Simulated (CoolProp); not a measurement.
Vapour-liquid equilibrium of R134a (1) + CF3OCH3 (HFE-143m) (2) at 68.75 °C; x and y are mole fractions of (1).

Model: multi-fluid Helmholtz-energy mixture model, Tillner-Roth 1994 and Akasaka 2012; pair parameters Bell 2016, in CoolProp.

```tsv
x	bubble pressure, mixture model (bar)	bubble pressure, Raoult's law (bar)	y, mixture model	y, Raoult's law
0.05	17.62	17.57	0.057	0.059
0.125	17.92	17.81	0.139	0.144
0.2	18.20	18.05	0.220	0.228
0.275	18.47	18.29	0.298	0.310
0.35	18.73	18.52	0.375	0.389
0.425	18.98	18.76	0.450	0.466
0.5	19.22	19.00	0.524	0.542
0.575	19.45	19.24	0.598	0.615
0.65	19.67	19.47	0.670	0.687
0.725	19.88	19.71	0.742	0.757
0.8	20.08	19.95	0.813	0.825
0.875	20.27	20.19	0.883	0.892
0.95	20.46	20.42	0.953	0.957
```

The largest gap from Raoult's law is +1.2 % in bubble pressure, at x = 0.425. No azeotrope shows between x = 0.05 and 0.95.

Pair parameters are fitted to limited data, so mixtures are less certain than the pure fluids.
